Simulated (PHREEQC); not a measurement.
0.018 g of hydrous ferric oxide (600 m²/g; 0.2 weak and 0.005 strong sites per Fe, Dzombak-Morel constants, diffuse double layer) in 1 kg of water with 0.01 mol/kgw of an inert sodium salt and 0.022 mmol/kgw CuCl2, 0.0031 mmol/kgw H3BO3 and 0.00053 mmol/kgw NaH2PO4, at 25 °C; the pH is set by adding NaOH or the inert anion's acid. O2 is buffered at 0.21 atm. The system is closed to CO2. Precipitation was switched off in this run.

Equilibrium calculation in PHREEQC: ion-association model, wateq4f.dat.

| pH | Cu sorbed (%) | B sorbed (%) | P sorbed (%) | surface charge σ (C/m²) | surface potential ψ (mV) |
|---|---|---|---|---|---|
| 4 | 0.2 | 0.0 | 100.0 | 0.212 | 184 |
| 4.38 | 0.8 | 0.0 | 100.0 | 0.170 | 173 |
| 4.75 | 2.6 | 0.0 | 100.0 | 0.134 | 160 |
| 5.12 | 6.2 | 0.0 | 100.0 | 0.104 | 148 |
| 5.5 | 14.4 | 0.0 | 100.0 | 0.081 | 135 |
| 5.88 | 30.9 | 0.0 | 100.0 | 0.068 | 126 |
| 6.25 | 49.8 | 0.0 | 100.0 | 0.062 | 121 |
| 6.62 | 64.8 | 0.0 | 100.0 | 0.055 | 116 |
| 7 | 72.6 | 0.0 | 100.0 | 0.045 | 106 |
| 7.38 | 73.7 | 0.0 | 99.9 | 0.033 | 90 |
| 7.75 | 72.5 | 0.0 | 99.8 | 0.022 | 71 |
| 8.12 | 71.1 | 0.0 | 99.0 | 0.014 | 51 |
| 8.5 | 69.9 | 0.0 | 94.9 | 0.007 | 30 |
| 8.88 | 68.7 | 0.0 | 78.3 | 0.002 | 9 |
| 9.25 | 67.4 | 0.0 | 42.0 | -0.003 | -12 |
| 9.62 | 66.1 | 0.0 | 12.6 | -0.008 | -32 |
| 10 | 64.7 | 0.0 | 2.6 | -0.015 | -54 |

Along this series the solution becomes supersaturated in solids that the run did not let form, among them Tenorite. H3PO4, which wateq4f.dat lacks, is added to it with the constant of phreeqc.dat. The database has no phosphate complexes of Cu. The database's constant for dissolved Cu(OH)2 is higher than later reviews accept.
